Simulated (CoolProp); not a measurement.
Vapour pressure (MPa) of CF3OCH3 (HFE-143m): the reference equation beside estimates from Tc = 104.8 °C, pc = 3.645 MPa, ω = 0.289. Clausius-Clapeyron is anchored at -0.55 °C with a constant enthalpy of vaporisation of 19.84 kJ/mol.

Model: reference Helmholtz-energy equation of state, Akasaka 2012, in CoolProp.

| T (°C) | reference | Lee-Kesler | Clausius-Clapeyron |
|---|---|---|---|
| -0.55 | 0.2517 | 0.2531 | 0.2517 |
| 2.45 | 0.2797 | 0.2815 | ___ |
| 5.35 | 0.3091 | 0.3112 | 0.3030 |
| 8.35 | ___ | ___ | 0.3319 |
| 11.35 | 0.3772 | 0.3802 | ___ |
| 14.35 | 0.4153 | 0.4187 | ___ |
| 17.35 | ___ | 0.4601 | 0.4317 |
| 20.35 | 0.5001 | 0.5044 | 0.4695 |
| 23.25 | 0.5455 | 0.5502 | ___ |
| 26.25 | 0.5956 | 0.6007 | 0.5511 |
| 29.25 | 0.6491 | 0.6546 | ___ |
| 32.25 | 0.7061 | 0.7120 | 0.6445 |

Some entries are withheld; supply them.


- 2.45, Clausius-Clapeyron: 0.2768
- 8.35, reference: 0.3419
- 8.35, Lee-Kesler: 0.3444
- 11.35, Clausius-Clapeyron: 0.3630
- 14.35, Clausius-Clapeyron: 0.3962
- 17.35, reference: 0.4562
- 23.25, Clausius-Clapeyron: 0.5084
- 29.25, Clausius-Clapeyron: 0.5964

Absolute difference from the reference over all 12 rows, mean and median: Lee-Kesler 0.8 and 0.8 %, Clausius-Clapeyron 4.7 and 5.0 %.
